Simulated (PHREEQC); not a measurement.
0.98 g of hydrous ferric oxide (600 m²/g; 0.2 weak and 0.005 strong sites per Fe, Dzombak-Morel constants, diffuse double layer) in 1 kg of water with 0.3 mol/kgw of an inert sodium salt and 6.8e-06 mol/kgw PbCl2, 7.8e-06 mol/kgw CdCl2 and 0.0021 mol/kgw SrCl2, at 25 °C; the pH is set by adding NaOH or the inert anion's acid. Oxygen alone is held at its pressure in air (log pO2 = -0.68). CO2 from the air is kept out. No solid was allowed to form.

The series has 17 steps of pH, from 3 to 9.

Equilibrium calculation in PHREEQC: ion-association model, wateq4f.dat.

Q: Near which pH is half of the Pb sorbed, and on which side is more sorbed?

A: Near pH 3.7, with more sorbed at higher pH.

Q: Near which pH is half of the Cd sorbed, and on which side is more sorbed?

A: Near pH 6.1, with more sorbed at higher pH.

The oxide is taken as insoluble; below pH 4 it would dissolve.
